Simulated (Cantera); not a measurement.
## Reactions in the system H-K-O

Cantera with NASA thermochemical tables; ideal gases at 1 bar, condensed phases pure. Values are per mole of reaction as written; species without (g) are pure solids or liquids, kept so even where they would boil at 1 bar.

3 KOH ⇌ 3 K(g) + O3(g) + 3 H(g)

```json
[
 {"T (K)": "300", "ΔH° (kJ)": "2336.9", "ΔS° (J/K)": "827.3", "ΔG° (kJ)": "2088.7", "log10 K": "-363.67", "condensed phases": "KOH(s)"},
 {"T (K)": "975", "ΔH° (kJ)": "2250.4", "ΔS° (J/K)": "684.0", "ΔG° (kJ)": "1583.5", "log10 K": "-84.84", "condensed phases": "KOH(l)"},
 {"T (K)": "1025", "ΔH° (kJ)": "2247.0", "ΔS° (J/K)": "680.5", "ΔG° (kJ)": "1549.4", "log10 K": "-78.96", "condensed phases": "KOH(l)"},
 {"T (K)": "1075", "ΔH° (kJ)": "2243.6", "ΔS° (J/K)": "677.3", "ΔG° (kJ)": "1515.5", "log10 K": "-73.64", "condensed phases": "KOH(l)"},
 {"T (K)": "1125", "ΔH° (kJ)": "2240.1", "ΔS° (J/K)": "674.1", "ΔG° (kJ)": "1481.7", "log10 K": "-68.80", "condensed phases": "KOH(l)"},
 {"T (K)": "1175", "ΔH° (kJ)": "2236.7", "ΔS° (J/K)": "671.1", "ΔG° (kJ)": "1448.1", "log10 K": "-64.37", "condensed phases": "KOH(l)"}
]
```

2 O(g) + H2(g) + 2 K ⇌ 2 KOH(g)

| T (K) | ΔH° (kJ) | ΔS° (J/K) | ΔG° (kJ) | log10 K | condensed phases |
|---|---|---|---|---|---|
| 300 | -963.7 | -109.6 | -930.8 | 162.06 | K(s) |
| 975 | -987.0 | -157.7 | -833.2 | 44.64 | K(l) |
| 1025 | -988.2 | -158.9 | -825.3 | 42.06 | K(l) |
| 1075 | -989.4 | -160.0 | -817.3 | 39.71 | K(l) |
| 1125 | -990.6 | -161.2 | -809.3 | 37.58 | K(l) |
| 1175 | -991.9 | -162.3 | -801.2 | 35.62 | K(l) |

3 H(g) + O3(g) + 3 K ⇌ 3 KOH(g)

| T (K) | ΔH° (kJ) | ΔS° (J/K) | ΔG° (kJ) | log10 K | condensed phases |
|---|---|---|---|---|---|
| 300 | -1493.8 | -68.3 | -1473.3 | 256.51 | K(s) |
| 975 | -1531.8 | -143.8 | -1391.6 | 74.55 | K(l) |
| 1025 | -1534.1 | -146.1 | -1384.4 | 70.55 | K(l) |
| 1075 | -1536.4 | -148.3 | -1377.0 | 66.91 | K(l) |
| 1125 | -1538.8 | -150.4 | -1369.5 | 63.59 | K(l) |
| 1175 | -1541.2 | -152.5 | -1362.0 | 60.54 | K(l) |
